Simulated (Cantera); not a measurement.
A Cantera script and what it prints.

```python
import numpy as np
import cantera as ct

gas_names = [...]  # 140 gases of nasa_gas.yaml made of C, Fe, H, N, O
cond_names = """
    C(gr) C6H6(L) C7H8(L) C8H18(L),n-octa Fe(a) Fe(c) Fe(d) Fe(L) FeC5O5(L) FeO(s) FeO(L) Fe(OH)2(s)
    Fe(OH)3(s) Fe2O3(s) Fe3O4(s) H2O(s) H2O(L)
""".split()


# ... load() reads the species with a 1 bar reference pressure and builds the phases ...
atoms = {
    'Fe': {'Fe': 1},
    'NH3': {'N': 1, 'H': 3},
    'CO': {'C': 1, 'O': 1},
}
top_T = {'C(gr)': 4500, 'Fe2O3(s)': 1830, 'Fe3O4(s)': 1870}  # K; cautious upper limits of use, not melting points


# ... equilibrate(T, P, feed) seeds the gas with the atoms and calls Mixture.equilibrate('TP', solver="vcs", rtol=1e-11, max_steps=5000) ...
results = []
feed = {'Fe': 1, 'NH3': 7.2, 'CO': 0.74}  # mol
P = 810  # Pa
for T in [750, 850, 950, 1050, 1150, 1250, 1350, 1450, 1550, 1650, 1750, 1850, 1950]:
    mix = equilibrate(T, P, feed)
    results.append((T, P, feed, dict(zip(mix.species_names, mix.species_moles))))

top = {s: max(r[3][s] / sum(r[3][g] for g in gas_names) for r in results) for s in gas_names}
cols = sorted((s for s in top if top[s] > 1e-05), key=lambda s: -top[s])[:8]
seen = [c for c in cond_names if any(r[3].get(c, 0) > 1e-12 for r in results)]
print("log10 of partial pressures in bar; condensed amounts in mol")
print(f"{'T/K':>10s}" + "".join(f"{s[:9]:>10s}" for s in cols + seen))
for T, P, feed, n in results:
    ng = sum(n[g] for g in gas_names)
    print(f"{T:10.4g}" + "".join(f"{np.log10(max(n[s] / ng * P / 1e5, 1e-99)):10.3f}" for s in cols)
          + "".join(f"{n.get(c, 0):10.4g}" for c in seen))
```

It prints:

```
log10 of partial pressures in bar; condensed amounts in mol
       T/K        H2        N2        CO        Fe       H2O       CH4         H       CO2     C(gr)     Fe(a)     Fe(c)     Fe(d)     Fe(L)
       750    -2.249    -2.702    -3.637   -20.986    -3.927    -3.994   -13.624    -4.529   0.08414         1         0         0         0
       850    -2.240    -2.713    -3.426   -17.608    -4.792    -4.713   -11.809    -5.492         0         1         0         0         0
       950    -2.239    -2.715    -3.406   -14.951    -5.488    -5.439   -10.374    -6.403         0         1         0         0         0
      1050    -2.238    -2.715    -3.403   -12.815    -6.063    -6.038    -9.210    -7.157         0         1         0         0         0
      1150    -2.238    -2.715    -3.403   -11.066    -6.515    -6.562    -8.246    -7.754         0         1         0         0         0
      1250    -2.238    -2.715    -3.403    -9.606    -6.791    -7.107    -7.435    -8.150         0         0         1         0         0
      1350    -2.238    -2.715    -3.403    -8.367    -6.893    -7.705    -6.742    -8.351         0         0         1         0         0
      1450    -2.238    -2.715    -3.403    -7.302    -6.921    -8.281    -6.143    -8.462         0         0    0.9999         0         0
      1550    -2.238    -2.715    -3.403    -6.378    -6.929    -8.797    -5.621    -8.540         0         0    0.9992         0         0
      1650    -2.239    -2.716    -3.403    -5.568    -6.932    -9.255    -5.161    -8.603         0         0    0.9949         0         0
      1750    -2.240    -2.717    -3.404    -4.856    -6.935    -9.663    -4.753    -8.657         0         0         0    0.9739         0
      1850    -2.244    -2.720    -3.407    -4.233    -6.940   -10.032    -4.391    -8.707         0         0         0         0    0.8895
      1950    -2.255    -2.729    -3.416    -3.689    -6.955   -10.382    -4.068    -8.759         0         0         0         0     0.605
```

Equilibrium computed with Cantera from the NASA thermochemical tables; the gas is ideal and each condensed phase is pure. Condensed phases not in the tables: cementite and carbon dissolved in iron.
